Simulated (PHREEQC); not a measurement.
Predominance of Cd at 25 °C: total Cd 3e-05 mol/kgw, Cl 0.00049, in an inert sodium salt; pH is set by adding NaOH or an inert acid, and the ionic strength runs from 0.012 to 0.54 mol/kgw over the map. No CO2 enters from the air. The second axis is log10 of total C(4) in mol/kgw; Cd is present as Cd, under 0.21 atm of O2. Solids allowed: Cd(OH)2, Otavite, CdOHCl. Others were left out.  Each point names the form that holds most of the Cd.

All values are PHREEQC results (ion-association model, wateq4f.dat), not measurements.

```
log total C(4) | pH from 4 to 13 in steps of 0.56
    -1 | aaabbbbbbbbbbbccc
 -1.42 | aaaabbbbbbbbbbccc
 -1.83 | aaaabbbbbbbbbbccc
 -2.25 | aaaabbbbbbbbbbccc
 -2.67 | aaaaabbbbbbbbbccc
 -3.08 | aaaaabbbbbbbbcccc
  -3.5 | aaaaaabbbbbbbcccc
 -3.92 | aaaaaabbbbbbccccc
 -4.33 | aaaaaaabbbbbccccc
 -4.75 | aaaaaaaaabbcccccc
 -5.17 | aaaaaaaaaaccccccc
 -5.58 | aaaaaaaaaaccccccc
    -6 | aaaaaaaaaaccccccc
```

Key: a = Cd+2, b = Otavite (solid), c = Cd(OH)2 (solid).

Phases and species missing from the database can't appear, and slow reactions may keep a real system off this map.
